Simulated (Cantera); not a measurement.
An adiabatic, constant-volume homogeneous reactor starts with C2H4 : O2 : N2 = 1 : 6.67 : 25.1 (molar parts), equivalence ratio 0.45, at 1450 K and 10.0 bar. Integrator tolerance rtol = 1e-08.

Computed with Cantera and GRI-Mech 3.0 (53 species, 325 reactions). GRI-Mech 3.0 was tuned for natural gas; its chemistry of ethylene as a main component is partial and can be far from experiment.

Problem. What does this change do: constant pressure in place of constant volume?

Solution. 
```tsv
quantity	before	after
time of steepest temperature rise	10.8 µs	11.5 µs
temperature at 0.300 s	2641 K	2432 K
equilibrium temperature	2641 K	2432 K
x(C2H4) at 0.300 s	<1e-12 (gas-phase equilibrium <1e-12)	<1e-12 (gas-phase equilibrium <1e-12)
x(O2) at 0.300 s	0.101 (gas-phase equilibrium 0.101)	0.104 (gas-phase equilibrium 0.104)
x(CH2CO) at 0.300 s	<1e-12 (gas-phase equilibrium <1e-12)	<1e-12 (gas-phase equilibrium <1e-12)
x(CH4) at 0.300 s	<1e-12 (gas-phase equilibrium <1e-12)	<1e-12 (gas-phase equilibrium <1e-12)
x(NO) at 0.300 s	0.0197 (gas-phase equilibrium 0.0197)	0.0141 (gas-phase equilibrium 0.0141)
x(NO2) at 0.300 s	4.51e-5 (gas-phase equilibrium 4.51e-5)	2.99e-5 (gas-phase equilibrium 2.99e-5)
x(N2O) at 0.300 s	4.59e-6 (gas-phase equilibrium 4.59e-6)	2.42e-6 (gas-phase equilibrium 2.42e-6)
```

Problem. What does this change do: initial temperature 1450 to 1100 K?

Solution. 
| quantity | before | after |
|---|---|---|
| time of steepest temperature rise | 10.8 µs | 11.1 ms |
| temperature at 0.300 s | 2641 K | 2398 K |
| equilibrium temperature | 2641 K | 2398 K |
| x(C2H4) at 0.300 s | <1e-12 (gas-phase equilibrium <1e-12) | <1e-12 (gas-phase equilibrium <1e-12) |
| x(O2) at 0.300 s | 0.101 (gas-phase equilibrium 0.101) | 0.105 (gas-phase equilibrium 0.105) |
| x(CH2CO) at 0.300 s | <1e-12 (gas-phase equilibrium <1e-12) | <1e-12 (gas-phase equilibrium <1e-12) |
| x(CH4) at 0.300 s | <1e-12 (gas-phase equilibrium <1e-12) | <1e-12 (gas-phase equilibrium <1e-12) |
| x(NO) at 0.300 s | 0.0197 (gas-phase equilibrium 0.0197) | 0.0132 (gas-phase equilibrium 0.0132) |
| x(NO2) at 0.300 s | 4.51e-5 (gas-phase equilibrium 4.51e-5) | 4.33e-5 (gas-phase equilibrium 4.33e-5) |
| x(N2O) at 0.300 s | 4.59e-6 (gas-phase equilibrium 4.59e-6) | 3.37e-6 (gas-phase equilibrium 3.37e-6) |
